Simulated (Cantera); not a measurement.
Charge: 1 mol SiC, a varied amount of O2, 15 mol N2, equilibrated at 10.0 mbar.

These are equilibrium values from Cantera (NASA tables, ideal gas, pure condensed phases), not measurements of a reactor. Candidate condensed phases: C, Si, SiC, SiO2, Si2N2O, Si3N4; 34 gas species. N2 is the only nitrogen source here; it is nearly inert below about 1500 K, so the nitride shown seldom forms there in practice. Mutual solubility and eutectic melting of coexisting phases are not modelled. The tables hold silica as quartz up to 1696 K and as liquid above; real silica turns to tridymite and cristobalite and melts near 1996 K. Rates play no part.

Stable condensed phases, one row left out:

```
T in K \ n(O2) in mol
         0.029 0.052 0.093  0.17   0.3  0.53  0.94   1.7     3
   1648      A     A     A     A     A     A     B     C     C
   1598      A     A     A     A     A     A     B     C     C
   1548      A     A     A     A     A     A     B     C     C
   1498      A     A     A     A     A     D     B     C     C
   1398      E     E     E     E     D     D     B     C     C
   1348      F     F     F     F     D     D     B     C     C
   1298      F     F     F     F     D     D     B     C     C
   1248      F     F     F     F     D     D     B     C     C
   1198      F     F     F     F     D     D     B     C     C
   1148      F     F     F     F     D     D     B     C     C
```

A: SiC + Si2N2O; B: SiO2 + Si2N2O; C: SiO2; D: C + Si2N2O; E: C + SiC + Si2N2O; F: C + Si2N2O + Si3N4.

Give the row for 1448 K.

0.029: SiC + Si2N2O; 0.052: C + SiC + Si2N2O; 0.093: C + SiC + Si2N2O; 0.17: C + SiC + Si2N2O; 0.3: C + Si2N2O; 0.53: C + Si2N2O; 0.94: SiO2 + Si2N2O; 1.7: SiO2; 3: SiO2.
